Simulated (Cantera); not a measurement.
What does this Cantera script print?

```python
import numpy as np
import cantera as ct

gas_names = """
    N2 CL2
""".split()
cond_names = """
    Li(L) LiCL(s) Li3N(s)
""".split()


# ... load() reads the species with a 1 bar reference pressure and builds the phases ...
species = {s.name: s for s in load("nasa_gas.yaml", gas_names) + load("nasa_condensed.yaml", cond_names)}
T = 750
g = {n: (s.thermo.h(T) - T * s.thermo.s(T)) / (ct.gas_constant * T * np.log(10)) for n, s in species.items()}
valid = cond_names  # the entries whose range holds T


def stable(la, lb):
    # potentials (over RT ln 10) of the two non-metals from log10 p(N2) and log10 p(CL2) in bar
    mu = {}
    mu["N"] = (g["N2"] + la) / 2
    mu["Cl"] = (g["CL2"] + lb) / 2
    cost = {}
    for n in valid:
        c = species[n].composition
        cost[n] = (g[n] - sum(c.get(e, 0) * m for e, m in mu.items())) / c["Li"]
    return min(cost, key=cost.get)


results = []
for lb in [0, -4.8, -9.5, -14.2, -19, -23.8, -28.5, -33.2, -38, -42.8, -47.5, -52.2, -57]:
    row = [stable(la, lb) for la in [-20, -18.6, -17.1, -15.7, -14.3, -12.9, -11.4, -10, -8.6, -7.1, -5.7, -4.3, -2.9, -1.4, 0]]
    results.append(row)
    print(f"{lb:6.1f}  " + " ".join(f"{valid.index(n):x}" for n in row))
print("key: " + ", ".join(f"{i:x} {n}" for i, n in enumerate(valid)))
```

It prints:

```
   0.0  1 1 1 1 1 1 1 1 1 1 1 1 1 1 1
  -4.8  1 1 1 1 1 1 1 1 1 1 1 1 1 1 1
  -9.5  1 1 1 1 1 1 1 1 1 1 1 1 1 1 1
 -14.2  1 1 1 1 1 1 1 1 1 1 1 1 1 1 1
 -19.0  1 1 1 1 1 1 1 1 1 1 1 1 1 1 1
 -23.8  1 1 1 1 1 1 1 1 1 1 1 1 1 1 1
 -28.5  1 1 1 1 1 1 1 1 1 1 1 1 1 1 1
 -33.2  1 1 1 1 1 1 1 1 1 1 1 1 1 1 1
 -38.0  1 1 1 1 1 1 1 1 1 1 1 1 1 1 1
 -42.8  1 1 1 1 1 1 1 1 1 1 1 1 1 1 1
 -47.5  1 1 1 1 1 1 1 1 1 1 2 2 2 2 2
 -52.2  0 0 0 0 0 0 0 0 2 2 2 2 2 2 2
 -57.0  0 0 0 0 0 0 0 0 2 2 2 2 2 2 2
key: 0 Li(L), 1 LiCL(s), 2 Li3N(s)
```

Standard-state values (1 bar) from the NASA 1993 polynomials, evaluated with Cantera.
